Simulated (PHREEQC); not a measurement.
PHREEQC input (ion-association model, wateq4f.dat):

```
SOLUTION_SPECIES
  PO4-3 + 3H+ = H3PO4  # constants of phreeqc.dat
    -log_k 21.721
    -delta_h -10.1 kJ
SOLUTION 1
  temp 25
  units mol/kgw
  pH 7 charge
  S(6) 0.18
  Na 0.18138
  P 0.00069
  Cl 0.05
  K 0.05
SOLUTION 2
  temp 25
  units mol/kgw
  pH 7 charge
  C(4) 0.0071
  K 0.0071
  B 0.00022
  Na 0.00011
END
SELECTED_OUTPUT 1
  -reset false
  -pH true
  -pe true
  -ionic_strength true
  -water true
  -totals B C Cl K Na P S C(-4) C(4) S(-2)
    S(6)
  -molalities H+ H3BO3 CO3-2 Cl- K+ Na+ PO4-3 SO4-2 HPO4-2 H2PO4-
    H2BO3- NaHPO4- KHPO4- CO2 HCO3- NaCO3- NaHCO3 NaSO4- KSO4- HSO4-
    H2S HS- S-2 O2 OH- H3PO4
  -saturation_indices Halite Mirabilite Nahcolite Natron
PRINT
  -reset false
MIX 1
  1 1
  2 0
EQUILIBRIUM_PHASES 1
  O2(g) -0.68 10
END
# ... the last block is repeated for the other 10 points of share of solution B
```

Selected output (columns that matter, 11 of 11 rows; share of solution B added in front):

```
share of solution B	pH	mu	B	C	Cl	K	Na	P	S	m_H+	si_Halite	si_Mirabilite	si_Nahcolite	si_Natron
0	1.2533	0.34463	0	0	0.05	0.05	0.18138	0.00069	0.18	0.071799	-3.9701	-2.6171	-1000	-1000
0.1	1.2903	0.31439	2.2e-05	0.00070999	0.044999	0.045709	0.16325	0.00062099	0.162	0.065663	-4.0542	-2.7118	-8.5906	-17.857
0.2	1.3318	0.28378	4.3999e-05	0.00142	0.039999	0.041419	0.14512	0.00055199	0.144	0.059394	-4.148	-2.8182	-8.2984	-17.567
0.3	1.3791	0.25275	6.5997e-05	0.0021299	0.034999	0.037129	0.12699	0.00048298	0.126	0.052968	-4.2543	-2.9394	-8.1315	-17.403
0.4	1.4343	0.22122	8.7996e-05	0.0028399	0.029998	0.032838	0.10887	0.00041398	0.10799	0.046351	-4.3768	-3.0802	-8.016	-17.291
0.5	1.5005	0.18907	0.00010999	0.0035498	0.024998	0.028548	0.090739	0.00034498	0.089994	0.039496	-4.5216	-3.2479	-7.9288	-17.207
0.6	1.5833	0.15615	0.00013199	0.0042597	0.019998	0.024258	0.072612	0.00027598	0.071995	0.032332	-4.6988	-3.4549	-7.8588	-17.139
0.7	1.6942	0.12219	0.00015399	0.0049696	0.014999	0.019968	0.054486	0.00020698	0.053995	0.024746	-4.9276	-3.7248	-7.7987	-17.079
0.8	1.8622	0.086697	0.00017598	0.0056794	0.009999	0.015678	0.03636	0.00013799	0.035996	0.016522	-5.2509	-4.1111	-7.7375	-17.008
0.9	2.2147	0.048534	0.00019798	0.0063893	0.0049994	0.011389	0.018235	6.8992e-05	0.017998	0.0071336	-5.8073	-4.7879	-7.6146	-16.806
1	8.4608	0.0073314	0.00022	0.0071	0	0.0071	0.00011	0	0	3.7504e-09	-1000	-1000	-5.6487	-10.754
```

H3PO4, which wateq4f.dat lacks, is added to it with the constant of phreeqc.dat.
